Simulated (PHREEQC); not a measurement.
PHREEQC input (ion-association model, wateq4f.dat):

```
SOLUTION_SPECIES
  PO4-3 + 3H+ = H3PO4  # constants of phreeqc.dat
    -log_k 21.721
    -delta_h -10.1 kJ
SOLUTION 1
  temp 25
  units mol/kgw
  pH 7 charge
  As(5) 0.0429
  Na 0.0858
  P 0.058
END
```

Output (species under 1e-08 mol/kgw left out):

```
Initial solution 1.

-----------------------------Solution composition------------------------------

	Elements           Molality       Moles

	As(5)             4.290e-02   4.290e-02
	Na                8.580e-02   8.580e-02
	P                 5.800e-02   5.800e-02

----------------------------Description of solution----------------------------

                                       pH  =   2.923      Charge balance
                                       pe  =   4.000
                        Activity of water  =   0.997
                 Ionic strength (mol/kgw)  =   8.725e-02
                       Mass of water (kg)  =   1.000e+00
                 Total alkalinity (eq/kg)  =  -1.510e-02
                       Temperature (°C)  =  25.00
                  Electrical balance (eq)  =   9.833e-15
 Percent error, 100*(Cat-|An|)/(Cat+|An|)  =   0.00
                               Iterations  =  11
                                  Total H  = 1.112293e+02
                                  Total O  = 5.590982e+01

----------------------------Distribution of species----------------------------

                                               Log       Log       Log    mole V
   Species          Molality    Activity  Molality  Activity     Gamma  cm³/mol

   H+              1.437e-03   1.194e-03    -2.842    -2.923    -0.080      0.00
   H2O             5.551e+01   9.968e-01     1.744    -0.001     0.000     18.07
As(5)         4.290e-02
   H2AsO4-         3.622e-02   2.858e-02    -1.441    -1.544    -0.103     (0)
   H3AsO4          6.674e-03   6.809e-03    -2.176    -2.167     0.009     (0)
   HAsO4-2         4.273e-06   1.656e-06    -5.369    -5.781    -0.412     (0)
Na            8.580e-02
   Na+             8.580e-02   6.784e-02    -1.067    -1.168    -0.102     (0)
   NaHPO4-         3.507e-07   2.793e-07    -6.455    -6.554    -0.099     (0)
P             5.800e-02
   H2PO4-          5.100e-02   4.061e-02    -1.292    -1.391    -0.099     (0)
   H3PO4           6.999e-03   7.141e-03    -2.155    -2.146     0.009     (0)
   HPO4-2          5.375e-06   2.112e-06    -5.270    -5.675    -0.406     (0)
   NaHPO4-         3.507e-07   2.793e-07    -6.455    -6.554    -0.099     (0)

------------------------------Saturation indices-------------------------------

  Phase               SI** log IAP   log K(298 K,   1 atm)

  As2O5(cr)       -12.56     -4.33    8.23  As2O5
  H2(g)           -13.85    -17.00   -3.15  H2
  H2O(g)           -1.51     -0.00    1.51  H2O
  O2(g)           -55.50    -58.39   -2.89  O2

**For a gas, SI = log10(fugacity). Fugacity = pressure * phi / 1 atm.
  For ideal gases, phi = 1.
```

This is a speciation only: nothing precipitates in the calculation. Species that the database lacks are ignored. H3PO4, which wateq4f.dat lacks, is added to it with the constant of phreeqc.dat. Rows of some solids may be left out of the saturation table. The pe isn't typed and stays at its default of 4, so the indices of metals, sulfur and redox gases mean little.
